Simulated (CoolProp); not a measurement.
Computed with CoolProp (reference Helmholtz-energy equation of state, Akasaka 2012).

**Question.** Give the vapour pressure (MPa), enthalpy of vaporisation (kJ/kg), vapour Z of saturated CF3OCH3 (HFE-143m) at -14.85, -0.75 °C.

**Answer.** 
```
T (°C)  p (MPa)  enthalpy of vaporisation (kJ/kg)  vapour Z
------  -------  --------------------------------  --------
-14.85    0.146                               208     0.937
-0.75     0.250                               199     0.910
```
